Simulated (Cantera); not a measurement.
A perfectly stirred reactor is fed with C2H6 : O2 : N2 = 1 : 7.29 : 27.4 (molar parts), at 4.93 atm; it is adiabatic with a 525 K inlet, and is followed from long to short residence time, starting on the burning branch (τ in s: 0.4, 0.093, 0.022, 0.005, 0.0012, 0.00027, 6.3e-05, 1.5e-05, 3.4e-06).

Computed with Cantera and GRI-Mech 3.0 (53 species, 325 reactions).

```json
[
 {"quantity": "blow-out, bracketed by the residence times tried", "before": "burning at 1.20 ms, out at 0.270 ms", "after": "burning at 1.20 ms, out at 0.270 ms"},
 {"quantity": "x(C2H6) at τ = 0.400 s", "before": "4.59e-7", "after": "5.80e-7"},
 {"quantity": "x(O2) at τ = 0.400 s", "before": "0.105", "after": "0.105"},
 {"quantity": "x(C2H2) at τ = 0.400 s", "before": "8.83e-7", "after": "1.00e-6"},
 {"quantity": "x(C2H4) at τ = 0.400 s", "before": "1.66e-6", "after": "2.12e-6"},
 {"quantity": "x(H) at τ = 0.400 s", "before": "2.18e-7", "after": "1.84e-7"},
 {"quantity": "x(C2H6) at τ = 1.20 ms", "before": "3.01e-5", "after": "3.97e-5"},
 {"quantity": "x(O2) at τ = 1.20 ms", "before": "0.106", "after": "0.107"},
 {"quantity": "x(C2H2) at τ = 1.20 ms", "before": "7.51e-6", "after": "7.95e-6"},
 {"quantity": "x(C2H4) at τ = 1.20 ms", "before": "6.64e-5", "after": "8.62e-5"},
 {"quantity": "x(H) at τ = 1.20 ms", "before": "3.75e-5", "after": "3.31e-5"}
]
```

Question: Which change was made?
A) inlet temperature 525 to 698 K
B) inlet temperature 525 to 475 K
C) pressure from 4.93 atm to 1.00 atm
D) inlet temperature 525 to 675 K

Answer: B, inlet temperature 525 to 475 K
